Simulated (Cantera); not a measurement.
An isothermal, constant-pressure homogeneous reactor starts with C₂H₆ : O₂ : N₂ = 0.0045 : 0.011 : 1 (molar parts), equivalence ratio 1.4, at 1275 K and 0.800 bar.

Cantera simulation using GRI-Mech 3.0 (53 species, 325 reactions); the numbers are that mechanism's predictions, not measurements.

x: mole fraction; the columns are a selection and need not sum to one.

| t (s) | x C₂H₆ | x O₂ | x CH₂O | x CH₂CO | x NO | x CO₂ | x NO₂ |
|---|---|---|---|---|---|---|---|
| 5.00e-5 | 0.00443 | 0.0108 | 5.69e-9 | <1e-12 | <1e-12 | 1.37e-11 | <1e-12 |
| 0.000123 | 0.00443 | 0.0108 | 4.20e-8 | 3.55e-11 | <1e-12 | 4.65e-10 | <1e-12 |
| 0.000302 | 0.00439 | 0.0108 | 9.53e-7 | 1.48e-8 | <1e-12 | 2.29e-8 | <1e-12 |
| 0.000743 | 0.00372 | 0.0107 | 3.85e-5 | 5.42e-6 | 4.59e-11 | 1.75e-6 | <1e-12 |
| 0.00183 | 0.00145 | 0.00966 | 0.000135 | 0.000129 | 1.20e-9 | 3.01e-5 | 1.31e-11 |
| 0.00449 | [?] | [?] | [?] | [?] | [?] | [?] | 4.21e-11 |
| 0.0110 | <1e-12 | 1.22e-5 | 1.43e-10 | <1e-12 | 1.03e-6 | 0.00341 | 2.70e-12 |
| 0.0272 | <1e-12 | [?] | 4.86e-11 | <1e-12 | 1.11e-6 | 0.00419 | <1e-12 |
| 0.0668 | <1e-12 | 4.60e-8 | 2.35e-11 | <1e-12 | 1.11e-6 | 0.00435 | <1e-12 |
| 0.164 | <1e-12 | 6.51e-9 | 1.42e-11 | <1e-12 | 1.08e-6 | 0.00440 | <1e-12 |
| 0.404 | <1e-12 | 9.68e-10 | 1.05e-11 | <1e-12 | 1.01e-6 | 0.00442 | <1e-12 |
| 0.993 | <1e-12 | 1.42e-10 | 9.04e-12 | <1e-12 | 8.83e-7 | 0.00443 | <1e-12 |
| 2.44 | <1e-12 | 2.13e-11 | 8.49e-12 | <1e-12 | 6.79e-7 | 0.00443 | <1e-12 |
| 6.00 | <1e-12 | 3.64e-12 | 8.29e-12 | <1e-12 | 4.53e-7 | 0.00443 | <1e-12 |

Question: Some entries are withheld; supply them.

Answer: 
- 0.00449, x C₂H₆: 2.63e-5
- 0.00449, x O₂: 0.00425
- 0.00449, x CH₂O: 2.52e-5
- 0.00449, x CH₂CO: 7.19e-5
- 0.00449, x NO: 6.55e-8
- 0.00449, x CO₂: 0.000537
- 0.0272, x O₂: 4.12e-7
